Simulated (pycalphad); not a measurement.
An equivalent pycalphad script:

```python
from pycalphad import Database, equilibrium, calculate, variables as v
import numpy as np
db = Database('COST507.tdb')
comps = ['AL', 'SI', 'C', 'VA']
phases = ['AL4C3', 'AL4SIC4', 'AL8SIC7', 'CSI', 'DIAMOND_A4', 'FCC_A1', 'GRAPHITE', 'LIQUID']
eq = equilibrium(db, comps, phases, {v.X('SI'): 0.0415, v.X('C'): 0.0117, v.T: np.arange(1850, 499, -75), v.P: 101325, v.N: 1}, output=['HM', 'SM'])
```

Computed with pycalphad from the COST 507 light-alloy database (1999), at 1 atm. These are 1990s assessments: newer ones move some temperatures and phases. Phase fractions are per mole of atoms.

Results at three of the temperatures:

```
T = 1775.00 K, P = 101325 Pa, N = 1 mol of atoms
G = -108791 J/mol, H = 55667 J/mol, S = 92.65 J/(mol K)  (SER reference)
chemical potentials (J/mol): Al -108161, Si -134722, C -67770
phase             fraction      x(Al)      x(Si)       x(C)
LIQUID              0.9786     0.9551     0.0424     0.0026
AL4C3               0.0214     0.5693     0.0021     0.4286
```

```
T = 950.00 K, P = 101325 Pa, N = 1 mol of atoms
G = -39906 J/mol, H = 29046 J/mol, S = 72.58 J/(mol K)  (SER reference)
chemical potentials (J/mol): Al -39379, Si -42979, C -71721
phase             fraction      x(Al)      x(Si)       x(C)
LIQUID              0.9733     0.9591     0.0409   9.16e-10
AL8SIC7             0.0267     0.5000     0.0625     0.4375
```

```
T = 575.00 K, P = 101325 Pa, N = 1 mol of atoms
G = -19238 J/mol, H = 6281 J/mol, S = 44.38 J/(mol K)  (SER reference)
chemical potentials (J/mol): Al -18844, Si -12999, C -73330
phase             fraction      x(Al)      x(Si)       x(C)
FCC_A1              0.9340     0.9994    0.00059      1e-14
DIAMOND_A4          0.0393   4.26e-10     1.0000      1e-14
AL8SIC7             0.0267     0.5000     0.0625     0.4375
```

Changes of the phase set, refined by bisection:

| T (K) | phases above | phases below |
|---|---|---|
| 1234.7 | AL4C3 + LIQUID | AL4C3 + AL8SIC7 + LIQUID |
| 1223.1 | AL4C3 + AL8SIC7 + LIQUID | AL8SIC7 + LIQUID |
| 907.6 | AL8SIC7 + LIQUID | AL8SIC7 + FCC_A1 + LIQUID |
| 877.7 | AL8SIC7 + FCC_A1 + LIQUID | AL4SIC4 + FCC_A1 + LIQUID |
| 850.1 | AL4SIC4 + FCC_A1 + LIQUID | AL4SIC4 + DIAMOND_A4 + FCC_A1 |
| 698 ± 1 | AL4SIC4 + DIAMOND_A4 + FCC_A1 | AL8SIC7 + DIAMOND_A4 + FCC_A1 |

Database names, with the compositions (at.%) that they take in these runs: AL4C3: Al 57 C 43; AL8SIC7: Al 50 C 44 Si 6; AL4SIC4: Al 44 C 44 Si 11. FCC_A1 is fcc; DIAMOND_A4 is diamond (Si).
